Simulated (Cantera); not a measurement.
Mixture: C₂H₄ : O₂ : N₂ = 1 : 3.57 : 13.9 (molar parts), equivalence ratio 0.84, at 8.10 bar, adiabatic and at constant pressure. Ignition delay is the time to a rise of 400 K.

Detailed kinetics in Cantera: GRI-Mech 3.0 (53 species, 325 reactions). GRI-Mech 3.0 was tuned for natural gas; its chemistry of ethylene as a main component is partial and can be far from experiment. Where the delays flatten at high temperature, the 400 K rule measures the pace of heat release, not the induction time.

Task: What does this change do: C2H4 1 to 0.64 parts?

Result: 
| quantity | before | after |
|---|---|---|
| delay at 1223 K | 0.508 ms | 0.515 ms |
| delay at 1323 K | 57.1 µs | 58.9 µs |
| delay at 1423 K | 12.7 µs | 14.5 µs |
| delay at 1523 K | 5.82 µs | 6.97 µs |
| delay at 1623 K | 3.50 µs | 4.25 µs |
| apparent activation energy between 1573 and 1673 K | 95 kJ/mol | 94 kJ/mol |

Task: What does this change do: pressure from 8.10 bar to 5.00 bar?

Result: 
| quantity | before | after |
|---|---|---|
| delay at 1223 K | 0.508 ms | 0.420 ms |
| delay at 1323 K | 57.1 µs | 48.9 µs |
| delay at 1423 K | 12.7 µs | 15.4 µs |
| delay at 1523 K | 5.82 µs | 8.10 µs |
| delay at 1623 K | 3.50 µs | 5.16 µs |
| apparent activation energy between 1573 and 1673 K | 95 kJ/mol | 87 kJ/mol |
